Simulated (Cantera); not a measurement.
An isothermal, constant-pressure homogeneous reactor starts with 0.516 % C2H4, 0.248 % O2, 99.2 % N2, at 1598 K and 1.01 bar.

Detailed kinetics in Cantera: GRI-Mech 3.0 (53 species, 325 reactions). GRI-Mech 3.0 was tuned for natural gas; its chemistry of ethylene as a main component is partial and can be far from experiment. GRI-Mech 3.0 stops at C3 and has no aromatics, soot or wall deposition, so with more carbon than oxygen in the feed, carbon stays in small species such as C2H2 where larger ones or solid carbon would form.

x: mole fraction; the columns are a selection and need not sum to one.

```json
[
 {"t (s)": "0.000600", "x C2H4": "0.000897", "x O2": "0.00103", "x HO2": "3.62e-7", "x C2H": "…", "x CH2": "7.22e-6", "x C2H2": "0.00314"},
 {"t (s)": "0.00191", "x C2H4": "3.04e-5", "x O2": "0.000179", "x HO2": "3.00e-8", "x C2H": "…", "x CH2": "8.79e-7", "x C2H2": "0.00350"},
 {"t (s)": "0.00607", "x C2H4": "8.29e-6", "x O2": "5.62e-5", "x HO2": "6.93e-9", "x C2H": "…", "x CH2": "1.13e-7", "x C2H2": "0.00345"},
 {"t (s)": "0.0193", "x C2H4": "3.65e-6", "x O2": "1.67e-5", "x HO2": "1.46e-9", "x C2H": "…", "x CH2": "2.07e-8", "x C2H2": "0.00343"},
 {"t (s)": "0.0614", "x C2H4": "2.52e-6", "x O2": "2.83e-6", "x HO2": "1.87e-10", "x C2H": "…", "x CH2": "5.82e-9", "x C2H2": "0.00342"},
 {"t (s)": "0.195", "x C2H4": "2.37e-6", "x O2": "4.81e-8", "x HO2": "2.95e-12", "x C2H": "9.45e-9", "x CH2": "3.96e-9", "x C2H2": "0.00341"},
 {"t (s)": "0.621", "x C2H4": "2.36e-6", "x O2": "<1e-12", "x HO2": "<1e-12", "x C2H": "9.17e-9", "x CH2": "3.65e-9", "x C2H2": "0.00337"},
 {"t (s)": "1.98", "x C2H4": "2.34e-6", "x O2": "<1e-12", "x HO2": "<1e-12", "x C2H": "8.62e-9", "x CH2": "3.11e-9", "x C2H2": "0.00329"},
 {"t (s)": "6.29", "x C2H4": "2.30e-6", "x O2": "<1e-12", "x HO2": "<1e-12", "x C2H": "…", "x CH2": "2.20e-9", "x C2H2": "0.00310"},
 {"t (s)": "20.0", "x C2H4": "2.26e-6", "x O2": "<1e-12", "x HO2": "<1e-12", "x C2H": "…", "x CH2": "1.11e-9", "x C2H2": "0.00282"}
]
```

Task: What belongs in the gaps?

Result: 
- 0.000600, x C2H: 7.24e-7
- 0.00191, x C2H: 1.72e-7
- 0.00607, x C2H: 4.90e-8
- 0.0193, x C2H: 1.97e-8
- 0.0614, x C2H: 1.10e-8
- 6.29, x C2H: 7.55e-9
- 20.0, x C2H: 6.22e-9
